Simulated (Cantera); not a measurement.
A perfectly stirred reactor is fed with 3.36 % C2H6, 20.3 % O2, 76.4 % N2, at 760 Torr; it is adiabatic with a 548 K inlet, and is followed from long to short residence time, starting on the burning branch (τ in s: 0.33, 0.12, 0.042, 0.015, 0.0054, 0.0019, 0.00069, 0.00025, 8.9e-05, 3.2e-05, 1.1e-05).

Model: GRI-Mech 3.0 (53 species, 325 reactions), integrated in Cantera.

x: mole fraction; the columns are a selection and need not sum to one.

```json
[
 {"τ (s)": "0.33", "T (K)": "1850", "x C2H6": "3.74e-7", "x O2": "0.0834", "x H2": "6.90e-5", "x CH2O": "1.76e-7", "x HO2": "1.01e-6"},
 {"τ (s)": "0.12", "T (K)": "1846", "x C2H6": "8.14e-7", "x O2": "0.0834", "x H2": "0.000119", "x CH2O": "3.52e-7", "x HO2": "1.42e-6"},
 {"τ (s)": "0.042", "T (K)": "1839", "x C2H6": "1.72e-6", "x O2": "0.0835", "x H2": "0.000220", "x CH2O": "7.32e-7", "x HO2": "2.31e-6"},
 {"τ (s)": "0.015", "T (K)": "1827", "x C2H6": "?", "x O2": "0.0836", "x H2": "?", "x CH2O": "?", "x HO2": "?"},
 {"τ (s)": "0.0054", "T (K)": "1807", "x C2H6": "7.09e-6", "x O2": "0.0839", "x H2": "0.000705", "x CH2O": "3.72e-6", "x HO2": "6.82e-6"},
 {"τ (s)": "0.0019", "T (K)": "1774", "x C2H6": "1.51e-5", "x O2": "0.0847", "x H2": "0.00118", "x CH2O": "9.05e-6", "x HO2": "1.17e-5"},
 {"τ (s)": "0.00069", "T (K)": "1724", "x C2H6": "?", "x O2": "0.0866", "x H2": "?", "x CH2O": "?", "x HO2": "?"},
 {"τ (s)": "0.00025", "T (K)": "1645", "x C2H6": "9.71e-5", "x O2": "0.0912", "x H2": "0.00265", "x CH2O": "6.18e-5", "x HO2": "3.65e-5"},
 {"τ (s)": "8.9e-5", "T (K)": "548", "x C2H6": "0.0336", "x O2": "0.203", "x H2": "<1e-12", "x CH2O": "<1e-12", "x HO2": "<1e-12"},
 {"τ (s)": "3.2e-5", "T (K)": "548", "x C2H6": "0.0336", "x O2": "0.203", "x H2": "<1e-12", "x CH2O": "<1e-12", "x HO2": "<1e-12"},
 {"τ (s)": "1.1e-5", "T (K)": "548", "x C2H6": "0.0336", "x O2": "0.203", "x H2": "<1e-12", "x CH2O": "<1e-12", "x HO2": "<1e-12"}
]
```

Question: Fill in the missing entries.

Answer: 
- 0.015, x C2H6: 3.50e-6
- 0.015, x H2: 0.000402
- 0.015, x CH2O: 1.61e-6
- 0.015, x HO2: 3.97e-6
- 0.00069, x C2H6: 3.41e-5
- 0.00069, x H2: 0.00181
- 0.00069, x CH2O: 2.21e-5
- 0.00069, x HO2: 1.96e-5
